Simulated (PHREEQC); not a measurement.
PHREEQC input (ion-association model, phreeqc.dat):

```
SOLUTION 1
  temp 25
  units mol/kgw
  pH 7 charge
  P 0.149
  K 0.168
  Si 2.8e-06
END
```

Output (species under 1e-10 mol/kgw left out):

```
Initial solution 1.

-----------------------------Solution composition------------------------------

	Elements           Molality       Moles

	K                 1.680e-01   1.680e-01
	P                 1.490e-01   1.490e-01
	Si                2.800e-06   2.800e-06

----------------------------Description of solution----------------------------

                                       pH  =   5.944      Charge balance
                                       pe  =   4.000
    Specific Conductance (µS/cm,  25°C)  = 14146
                        Density (g/cm³)  =   1.01178
                               Volume (L)  =   1.00912
                        Activity of water  =   0.995
                 Ionic strength (mol/kgw)  =   1.837e-01
                       Mass of water (kg)  =   1.000e+00
                 Total alkalinity (eq/kg)  =   1.900e-02
                       Temperature (°C)  =  25.00
                  Electrical balance (eq)  =  -4.255e-10
 Percent error, 100*(Cat-|An|)/(Cat+|An|)  =  -0.00
                               Iterations  =   7
                                  Total H  = 1.112914e+02
                                  Total O  = 5.610223e+01

----------------------------Distribution of species----------------------------

                                               Log       Log       Log    mole V
   Species          Molality    Activity  Molality  Activity     Gamma  cm³/mol

   H+              1.421e-06   1.138e-06    -5.847    -5.944    -0.096      0.00
   OH-             1.239e-08   8.847e-09    -7.907    -8.053    -0.146     -3.53
   H2O             5.551e+01   9.946e-01     1.744    -0.002     0.000     18.07
K             1.680e-01
   K+              1.663e-01   1.195e-01    -0.779    -0.923    -0.144      9.33
   KHPO4-          1.652e-03   1.241e-03    -2.782    -2.906    -0.124     38.69
P             1.490e-01
   H2PO4-          1.300e-01   9.764e-02    -0.886    -1.010    -0.124     33.79
   HPO4-2          1.736e-02   5.327e-03    -1.760    -2.273    -0.513      8.21
   KHPO4-          1.652e-03   1.241e-03    -2.782    -2.906    -0.124     38.69
   H3PO4           1.568e-05   1.636e-05    -4.805    -4.786     0.018     47.41
   PO4-3           3.828e-08   2.110e-09    -7.417    -8.676    -1.259    -20.05
Si            2.800e-06
   H4SiO4          2.799e-06   2.920e-06    -5.553    -5.535     0.018     52.08
   H3SiO4-         5.222e-10   3.784e-10    -9.282    -9.422    -0.140     28.35

------------------------------Saturation indices-------------------------------

  Phase               SI** log IAP   log K(298 K,   1 atm)

  Chalcedony       -1.98     -5.53   -3.55  SiO2
  H2(g)           -19.94    -23.04   -3.10  H2
  H2O(g)           -1.51     -0.00    1.50  H2O
  O2(g)           -43.42    -46.31   -2.89  O2
  Quartz           -1.55     -5.53   -3.98  SiO2
  SiO2(a)          -2.82     -5.53   -2.71  SiO2

**For a gas, SI = log10(fugacity). Fugacity = pressure * phi / 1 atm.
  For ideal gases, phi = 1.
```

This is a speciation only: nothing precipitates in the calculation. Rows of some solids may be left out of the saturation table. The pe isn't typed and stays at its default of 4, so the indices of metals, sulfur and redox gases mean little.
